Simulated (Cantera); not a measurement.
An adiabatic, constant-pressure homogeneous reactor starts with CH3OH : O2 : N2 : CO2 = 1 : 0.714 : 2.69 : 1.2 (molar parts), equivalence ratio 2.1, at 1350 K and 26.6 atm. Integrator tolerance rtol = 1e-08.

Detailed kinetics in Cantera: GRI-Mech 3.0 (53 species, 325 reactions). GRI-Mech 3.0 was tuned for natural gas; its chemistry of methanol as a main component is partial and can be far from experiment. The pressure lies above the range GRI-Mech 3.0 was tuned for (to about 10 atm).

What does this change do: constant volume in place of constant pressure?


```
quantity                                                              before                                      after
---------------------------------  -----------------------------------------  -----------------------------------------
time of steepest temperature rise                                    72.6 µs                                    69.5 µs
temperature at 1.00 s                                                 2190 K                                     2436 K
equilibrium temperature                                               2190 K                                     2436 K
x(CH3OH) at 1.00 s                 1.15e-11 (gas-phase equilibrium 1.17e-11)  2.91e-11 (gas-phase equilibrium 2.98e-11)
x(O2) at 1.00 s                      8.26e-7 (gas-phase equilibrium 8.26e-7)    7.21e-6 (gas-phase equilibrium 7.21e-6)
x(CO2) at 1.00 s                         0.145 (gas-phase equilibrium 0.145)        0.141 (gas-phase equilibrium 0.141)
x(CH2CO) at 1.00 s                 3.28e-12 (gas-phase equilibrium 3.50e-12)  9.90e-12 (gas-phase equilibrium 1.06e-11)
x(H2O2) at 1.00 s                    3.69e-9 (gas-phase equilibrium 3.69e-9)    3.05e-8 (gas-phase equilibrium 3.05e-8)
```
